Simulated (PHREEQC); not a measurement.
Dissolve 0.0017 mol MnSO4, 4.6e-05 mol ZnCl2 and 8.2e-05 mol Na2SO4 per kg of water at 25 °C. Closed to the air; pH follows from the charge balance.

Model: ion-association model, wateq4f.dat, run in PHREEQC.

Task: Give the saturation index SI = log(IAP/K) of Goslarite (ZnSO4:7H2O), Pyrochroite (Mn(OH)2), Zincite(c) (ZnO), Zn(OH)2-e (Zn(OH)2), Zn(OH)2-a (Zn(OH)2), before anything precipitates. Which could form?

Result: Goslarite -5.55; Pyrochroite -4.98; Zincite(c) -2.50; Zn(OH)2-e -2.86; Zn(OH)2-a -3.81. All of them are undersaturated. (pH 6.60.)
